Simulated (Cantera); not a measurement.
Adiabatic ignition

An adiabatic, constant-pressure homogeneous reactor starts with C2H4 : O2 : N2 = 1 : 7.89 : 29.7 (molar parts), equivalence ratio 0.38, at 1348 K and 0.839 atm.

Model: GRI-Mech 3.0 (53 species, 325 reactions), integrated in Cantera. GRI-Mech 3.0 was tuned for natural gas; its chemistry of ethylene as a main component is partial and can be far from experiment.

```tsv
t (s)	T (K)	x C2H4	x O2	x NO	x N2O	x HCO	x C2H	x NO2
9.00e-6	1348	0.0259	0.204	<1e-12	<1e-12	5.67e-12	<1e-12	<1e-12
3.30e-5	1348	0.0259	0.204	<1e-12	<1e-12	4.36e-10	<1e-12	<1e-12
0.000121	1812	4.10e-5	0.143	3.40e-7	6.55e-8	6.25e-6	5.77e-8	1.84e-10
0.000445	2101	<1e-12	0.124	4.23e-5	4.91e-7	1.32e-9	<1e-12	2.13e-8
0.00163	2211	<1e-12	0.125	0.000139	5.46e-7	4.93e-11	<1e-12	1.14e-7
0.00600	2225	<1e-12	0.125	0.000319	4.67e-7	2.13e-11	<1e-12	2.79e-7
0.0220	2223	<1e-12	0.125	0.000924	4.66e-7	2.10e-11	<1e-12	8.10e-7
0.0809	2219	<1e-12	0.124	0.00290	4.65e-7	2.00e-11	<1e-12	2.54e-6
0.297	2211	<1e-12	0.122	0.00716	4.74e-7	1.81e-11	<1e-12	6.30e-6
1.09	2206	<1e-12	0.121	0.00954	4.84e-7	1.71e-11	<1e-12	8.42e-6
4.00	2206	<1e-12	0.121	0.00959	4.84e-7	1.70e-11	<1e-12	8.46e-6
```
x: mole fraction; the columns are a selection and need not sum to one.

The time of steepest temperature rise comes out as 0.114 ms and the temperature at 4.00 s is 2206 K. The equilibrium temperature is 2206 K and the x(C2H4) at 4.00 s comes out as <1e-12 (gas-phase equilibrium <1e-12). The x(O2) at 4.00 s is 0.121 (gas-phase equilibrium 0.121) and the x(NO) at 4.00 s is 0.00959 (gas-phase equilibrium 0.00959).
